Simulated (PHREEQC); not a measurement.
PHREEQC input (ion-association model, phreeqc.dat):

```
SOLUTION 1
  temp 25
  units mol/kgw
  pH 7 charge
  S(6) 0.2
  Cl 0.003
  Mn(2) 0.0015
END
```

Output (species under 1e-08 mol/kgw left out):

```
Initial solution 1.

-----------------------------Solution composition------------------------------

	Elements           Molality       Moles

	Cl                3.000e-03   3.000e-03
	Mn(2)             1.500e-03   1.500e-03
	S(6)              2.000e-01   2.000e-01

----------------------------Description of solution----------------------------

                                       pH  =   0.746      Charge balance
                                       pe  =   4.000
    Specific Conductance (µS/cm,  25°C)  = 70717
                        Density (g/cm³)  =   1.00924
                               Volume (L)  =   1.01047
                        Activity of water  =   0.993
                 Ionic strength (mol/kgw)  =   2.585e-01
                       Mass of water (kg)  =   1.000e+00
                 Total alkalinity (eq/kg)  =  -4.000e-01
                       Temperature (°C)  =  25.00
                  Electrical balance (eq)  =  -2.299e-12
 Percent error, 100*(Cat-|An|)/(Cat+|An|)  =  -0.00
                               Iterations  =   9
                                  Total H  = 1.114124e+02
                                  Total O  = 5.630622e+01

----------------------------Distribution of species----------------------------

                                               Log       Log       Log    mole V
   Species          Molality    Activity  Molality  Activity     Gamma  cm³/mol

   H+              2.278e-01   1.795e-01    -0.642    -0.746    -0.104      0.00
   H2O             5.551e+01   9.927e-01     1.744    -0.003     0.000     18.07
Cl            3.000e-03
   Cl-             2.996e-03   2.087e-03    -2.523    -2.680    -0.157     18.51
   MnCl+           3.900e-06   2.817e-06    -5.409    -5.550    -0.141     -2.86
Mn(2)         1.500e-03
   Mn+2            1.092e-03   3.313e-04    -2.962    -3.480    -0.518    -17.30
   MnSO4           4.040e-04   4.287e-04    -3.394    -3.368     0.026     22.54
   MnCl+           3.900e-06   2.817e-06    -5.409    -5.550    -0.141     -2.86
S(6)          2.000e-01
   HSO4-           1.722e-01   1.270e-01    -0.764    -0.896    -0.132     40.70
   SO4-2           2.739e-02   7.278e-03    -1.562    -2.138    -0.576     16.31
   MnSO4           4.040e-04   4.287e-04    -3.394    -3.368     0.026     22.54

------------------------------Saturation indices-------------------------------

  Phase               SI** log IAP   log K(298 K,   1 atm)

  H2(g)            -9.54    -12.64   -3.10  H2
  H2O(g)           -1.51     -0.00    1.50  H2O
  Hausmannite     -57.51      3.52   61.03  Mn3O4
  Manganite       -22.59      2.75   25.34  MnOOH
  O2(g)           -64.21    -67.10   -2.89  O2
  Pyrochroite     -17.19     -1.99   15.20  Mn(OH)2
  Pyrolusite      -33.89      7.49   41.38  MnO2:H2O

**For a gas, SI = log10(fugacity). Fugacity = pressure * phi / 1 atm.
  For ideal gases, phi = 1.
```

This is a speciation only: nothing precipitates in the calculation. Rows of some solids may be left out of the saturation table. The pe isn't typed and stays at its default of 4, so the indices of metals, sulfur and redox gases mean little.
